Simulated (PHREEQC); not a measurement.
Solution A (1.4 mmol/kgw HCl and 0.074 mmol/kgw MnSO4) is mixed with solution B (0.0037 mol/kgw H3AsO3, 0.0011 mol/kgw NH3 and 0.022 mol/kgw NaCl) at 20 °C; shares are by mass of water, 1 kg in all. No oxygen is let in. The system is closed to CO2. Solids allowed: Pyrochroite, Arsenolite, Halite, Mirabilite. Others were left out.

Model: ion-association model, wateq4f.dat, run in PHREEQC.

Task: Predict pH, SO4-2 (mol/kgw), H3AsO3 (mol/kgw), H2AsO3- (mol/kgw) at share of solution B = 0.1, 0.25, 0.5.

Result: 
```csv
share of solution B,pH,SO4-2 (mol/kgw),H3AsO3 (mol/kgw),H2AsO3- (mol/kgw)
0.1,2.97,6.09e-5,0.000370,2.15e-10
0.25,3.15,5.17e-5,0.000925,8.27e-10
0.5,3.87,3.52e-5,0.00185,8.93e-9
```
